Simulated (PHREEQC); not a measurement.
PHREEQC input (ion-association model, phreeqc.dat):

```
SOLUTION 1
  temp 25
  units mmol/kgw
  pH 7 charge
END
USE solution 1
INCREMENTAL_REACTIONS true
KINETICS 1
  Pyrite
    -m0 0.015
    -parms 0.4 0.67 0.5 -0.11
  -steps 900 530 830 1320 2100 3320 5300 8300 13200 21000 33200 53000 83000 132000 210000 332000
  -cvode true
EQUILIBRIUM_PHASES 1
  O2(g) -0.68 10
SELECTED_OUTPUT 1
  -reset false
  -pH true
  -pe true
  -ionic_strength true
  -water true
  -kinetic_reactants Pyrite
  -totals Fe S Fe(2) Fe(3) S(-2) S(6)
  -molalities H+ Fe+2 SO4-2 OH- O2 HSO4- S-2 HS- H2S FeOH+
    Fe(OH)3- FeSO4 FeHSO4+ Fe(HS)2 Fe(HS)3- Fe+3 FeOH+2 Fe(OH)2+ Fe(OH)3 Fe(OH)4-
    Fe(OH)2 Fe2(OH)2+4 Fe3(OH)4+5 FeSO4+ FeHSO4+2 Fe(SO4)2-
  -saturation_indices Pyrite Hematite
PRINT
  -reset false
END
```

Selected output (columns that matter, 16 of 16 rows; time (s) added in front):

```
time (s)	pH	mu	Fe	S	m_H+	m_SO4-2	m_OH-	m_FeOH+2	m_Fe(OH)2+	si_Pyrite	si_Hematite	k_Pyrite	dk_Pyrite
900	6.8481	1.9311e-07	2.0277e-08	4.0555e-08	1.4195e-07	4.0554e-08	7.1379e-08	4.5465e-12	1.0595e-08	-248.24	13.094	0.015	-2.0277e-08
1430	6.7709	2.517e-07	3.1978e-08	6.3956e-08	1.6959e-07	6.3955e-08	5.9752e-08	9.2944e-12	1.8126e-08	-247.38	13.406	0.015	-1.1701e-08
2260	6.6671	3.4623e-07	4.9845e-08	9.9691e-08	2.1536e-07	9.9689e-08	4.7064e-08	2.0272e-11	3.1127e-08	-246.45	13.668	0.015	-1.7867e-08
3580	6.5367	4.9927e-07	7.7382e-08	1.5476e-07	2.9082e-07	1.5476e-07	3.4861e-08	4.7104e-11	5.3543e-08	-245.44	13.878	0.015	-2.7537e-08
5680	6.3853	7.4304e-07	1.1971e-07	2.3943e-07	4.1221e-07	2.3942e-07	2.4604e-08	1.136e-10	9.1074e-08	-244.38	14.037	0.015	-4.2331e-08
9000	6.2214	1.1217e-06	1.8409e-07	3.6818e-07	6.0137e-07	3.6816e-07	1.6873e-08	2.7554e-10	1.5135e-07	-243.29	14.15	0.015	-6.4378e-08
14300	6.0492	1.7081e-06	2.8268e-07	5.6536e-07	8.9426e-07	5.6531e-07	1.1353e-08	6.6767e-10	2.4647e-07	-242.19	14.229	0.015	-9.859e-08
22600	5.8751	2.5932e-06	4.307e-07	8.614e-07	1.3358e-06	8.6129e-07	7.6058e-09	1.5847e-09	3.9135e-07	-241.1	14.282	0.015	-1.4802e-07
35800	5.698	3.9455e-06	6.5619e-07	1.3124e-06	2.009e-06	1.3121e-06	5.0616e-09	3.7372e-09	6.1312e-07	-240.01	14.317	0.014999	-2.255e-07
56800	5.5194	6.0085e-06	9.9958e-07	1.9992e-06	3.0331e-06	1.9986e-06	3.3562e-09	8.7562e-09	9.5044e-07	-238.92	14.34	0.014999	-3.4339e-07
90000	5.3408	9.1339e-06	1.519e-06	3.038e-06	4.5786e-06	3.0367e-06	2.2263e-09	2.0299e-08	1.4577e-06	-237.84	14.354	0.014998	-5.1942e-07
143000	5.1612	1.3915e-05	2.3121e-06	4.6242e-06	6.929e-06	4.6212e-06	1.4735e-09	4.6941e-08	2.2238e-06	-236.76	14.361	0.014998	-7.9311e-07
226000	4.984	2.1099e-05	3.5007e-06	7.0015e-06	1.0431e-05	6.9945e-06	9.808e-10	1.0674e-07	3.3524e-06	-235.69	14.362	0.014996	-1.1886e-06
358000	4.8066	3.207e-05	5.3097e-06	1.0619e-05	1.5712e-05	1.0603e-05	6.5272e-10	2.4166e-07	5.0261e-06	-234.63	14.358	0.014995	-1.8089e-06
568000	4.6298	4.8848e-05	8.062e-06	1.6124e-05	2.3644e-05	1.6088e-05	4.3507e-10	5.4261e-07	7.4762e-06	-233.57	14.348	0.014992	-2.7523e-06
900000	4.455	7.4403e-05	1.2225e-05	2.445e-05	3.542e-05	2.4368e-05	2.9151e-10	1.1982e-06	1.0978e-05	-232.52	14.331	0.014988	-4.1631e-06
```

Along this series the solution becomes supersaturated in solids that the run did not let form, among them Hematite. Complexes and solids missing from the database can't appear.
